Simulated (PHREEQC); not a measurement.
Predominance of Fe at 40 °C: total Fe 0.0003 mol/kgw, in an inert sodium salt; pH is set by adding NaOH or an inert acid, and the ionic strength runs from 0.011 to 0.46 mol/kgw over the map. No CO2 enters from the air. The second axis is log10 of total F in mol/kgw; Fe is present as Fe(3), under 0.21 atm of O2. Solids allowed: Goethite. Others were left out.  Each point names the form that holds most of the Fe.

Model: ion-association model, wateq4f.dat, run in PHREEQC.

```
log total F | pH from 1 to 13 in steps of 0.75
  -2.6 | 3  1  1  1  1  1  1  1  1  1  1  1  1  1  1  1  1
 -3.02 | 3  1  1  1  1  1  1  1  1  1  1  1  1  1  1  1  1
 -3.43 | 3  1  1  1  1  1  1  1  1  1  1  1  1  1  1  1  1
 -3.85 | 2  1  1  1  1  1  1  1  1  1  1  1  1  1  1  1  1
 -4.27 | 2  1  1  1  1  1  1  1  1  1  1  1  1  1  1  1  1
 -4.68 | 2  1  1  1  1  1  1  1  1  1  1  1  1  1  1  1  1
  -5.1 | 2  1  1  1  1  1  1  1  1  1  1  1  1  1  1  1  1
 -5.52 | 2  1  1  1  1  1  1  1  1  1  1  1  1  1  1  1  1
 -5.93 | 2  1  1  1  1  1  1  1  1  1  1  1  1  1  1  1  1
 -6.35 | 2  1  1  1  1  1  1  1  1  1  1  1  1  1  1  1  1
 -6.77 | 2  1  1  1  1  1  1  1  1  1  1  1  1  1  1  1  1
 -7.18 | 2  1  1  1  1  1  1  1  1  1  1  1  1  1  1  1  1
  -7.6 | 2  1  1  1  1  1  1  1  1  1  1  1  1  1  1  1  1
```

Key: 1 = Goethite (solid), 2 = Fe+3, 3 = FeF+2.

Phases and species missing from the database can't appear, and slow reactions may keep a real system off this map. Constants without temperature data keep their 25 °C values here. Fluoro complexes past AlF4- and FeF3 are missing from the database.
